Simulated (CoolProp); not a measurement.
A single-stage vapour-compression cycle with CHF3 (R23): evaporating at 234.15 K (dew point), condensing at 267.15 K (bubble point), superheat 2 K, subcooling 0 K, compressor efficiency 0.65, no pressure losses. Each further row changes one setting.

Model: reference Helmholtz-energy equation of state, Penoncello 2003, in CoolProp.

```
case                              cooling COP  pressure ratio  discharge temperature (K)  refrigerating effect (kJ/kg)  volumetric capacity (kJ/m³)
--------------------------------  -----------  --------------  -------------------------  ----------------------------  ---------------------------
as stated                                 ___            2.88                      305.4                           150                         4610
evaporating temperature 239.15 K          ___            2.41                      298.6                           151                          ___
condensing temperature 262.15 K          4.41             ___                      295.5                           159                          ___
subcooling 5 K                            ___            2.88                      305.4                           159                         4860
superheat 12 K                           3.53            2.88                        ___                           159                         4550
compressor efficiency 0.55               3.03            2.88                        ___                           150                         4610
```

Problem. What belongs in the gaps?

Solution. 
- as stated, cooling COP: 3.58
- evaporating temperature 239.15 K, cooling COP: 4.42
- evaporating temperature 239.15 K, volumetric capacity (kJ/m³): 5550
- condensing temperature 262.15 K, pressure ratio: 2.50
- condensing temperature 262.15 K, volumetric capacity (kJ/m³): 4850
- subcooling 5 K, cooling COP: 3.78
- superheat 12 K, discharge temperature (K): 318.2
- compressor efficiency 0.55, discharge temperature (K): 313.5
